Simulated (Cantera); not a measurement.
Standard-state values (1 bar) from the NASA 1993 polynomials, evaluated with Cantera. Values are per mole of reaction as written; species without (g) are pure solids or liquids, kept so even where they would boil at 1 bar.

5 SO3(g) + 6 Si3N4 → 9 Si2N2O + 5 S + 6 NO(g), with ΔH° = -1532.2 kJ and ΔS° = -122.0 J/K at 300 K.

Q: How far is the shortcut ΔG° ≈ ΔH°(300 K) − T·ΔS°(300 K) from the full temperature-dependent value at 473, 523, 573, 623, 673, 723, 773, 823, 873, 923, 973 K?

A: 
```tsv
T (K)	shortcut (kJ)	full (kJ)	difference (kJ)	difference in log10 K	condensed phases
473	-1474.5	-1481.7	7.2	-0.79	Si3N4(s), Si2N2O(s), S(l)
523	-1468.4	-1480.9	12.5	-1.25	Si3N4(s), Si2N2O(s), S(l)
573	-1462.3	-1481.4	19.1	-1.74	Si3N4(s), Si2N2O(s), S(l)
623	-1456.2	-1482.9	26.7	-2.24	Si3N4(s), Si2N2O(s), S(l)
673	-1450.1	-1485.2	35.1	-2.73	Si3N4(s), Si2N2O(s), S(l)
723	-1444.0	-1488.3	44.3	-3.20	Si3N4(s), Si2N2O(s), S(l)
773	-1437.9	-1492.0	54.1	-3.65	Si3N4(s), Si2N2O(s), S(l)
823	-1431.8	-1496.1	64.3	-4.08	Si3N4(s), Si2N2O(s), S(l)
873	-1425.7	-1500.6	74.9	-4.48	Si3N4(s), Si2N2O(s), S(l)
923	-1419.6	-1505.5	85.9	-4.86	Si3N4(s), Si2N2O(s), S(l)
973	-1413.5	-1510.8	97.2	-5.22	Si3N4(s), Si2N2O(s), S(l)
```
The shortcut ignores heat capacities and the phase changes listed.
